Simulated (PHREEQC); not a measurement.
Part of a PHREEQC output (ion-association model, wateq4f.dat) (species under 1e-09 mol/kgw left out):

```
Initial solution 1.

-----------------------------Solution composition------------------------------

	Elements           Molality       Moles

	Fe(2)             1.200e-01   1.200e-01
	Na                5.400e-03   5.400e-03
	S(6)              1.229e-01   1.229e-01

----------------------------Description of solution----------------------------

                                       pH  =   3.999      Charge balance
                                       pe  =   4.000
                        Activity of water  =   0.997
                 Ionic strength (mol/kgw)  =   2.624e-01
                       Mass of water (kg)  =   1.000e+00
                 Total alkalinity (eq/kg)  =  -4.200e-04
                       Temperature (°C)  =  25.00
                  Electrical balance (eq)  =  -1.141e-14
 Percent error, 100*(Cat-|An|)/(Cat+|An|)  =  -0.00
                               Iterations  =   8
                                  Total H  = 1.110129e+02
                                  Total O  = 5.599786e+01

----------------------------Distribution of species----------------------------

                                               Log       Log       Log    mole V
   Species          Molality    Activity  Molality  Activity     Gamma  cm³/mol

   H+              1.274e-04   1.003e-04    -3.895    -3.999    -0.104      0.00
   H2O             5.551e+01   9.967e-01     1.744    -0.001     0.000     18.07
Fe(2)         1.200e-01
   Fe+2            6.375e-02   1.925e-02    -1.195    -1.716    -0.520     (0)
   FeSO4           5.619e-02   5.969e-02    -1.250    -1.224     0.026     (0)
   FeHSO4+         5.339e-05   3.934e-05    -4.273    -4.405    -0.133     (0)
   FeOH+           8.391e-08   6.053e-08    -7.076    -7.218    -0.142     (0)
Na            5.400e-03
   Na+             4.966e-03   3.627e-03    -2.304    -2.440    -0.136     (0)
   NaSO4-          4.343e-04   3.169e-04    -3.362    -3.499    -0.137     (0)
S(6)          1.229e-01
   SO4-2           6.599e-02   1.744e-02    -1.181    -1.759    -0.578     (0)
   FeSO4           5.619e-02   5.969e-02    -1.250    -1.224     0.026     (0)
   NaSO4-          4.343e-04   3.169e-04    -3.362    -3.499    -0.137     (0)
   HSO4-           2.393e-04   1.700e-04    -3.621    -3.770    -0.149     (0)
   FeHSO4+         5.339e-05   3.934e-05    -4.273    -4.405    -0.133     (0)

------------------------------Saturation indices-------------------------------

  Phase               SI** log IAP   log K(298 K,   1 atm)

  H2(g)           -16.00    -19.15   -3.15  H2
  H2O(g)           -1.51     -0.00    1.51  H2O
  Melanterite      -1.27     -3.48   -2.21  FeSO4:7H2O
  Mirabilite       -5.54     -6.65   -1.11  Na2SO4:10H2O
  O2(g)           -51.19    -54.09   -2.89  O2
  Thenardite       -6.46     -6.64   -0.18  Na2SO4

**For a gas, SI = log10(fugacity). Fugacity = pressure * phi / 1 atm.
  For ideal gases, phi = 1.
```

Q: What share of the S does its main species hold, and what mean charge does dissolved S carry?

A: SO4-2 holds 54 % of the S; over all its species the charge per S is -1.08.

Precipitation was switched off in this run. Rows of some solids may be left out of the saturation table. The pe isn't typed and stays at its default of 4, so the indices of metals, sulfur and redox gases mean little.
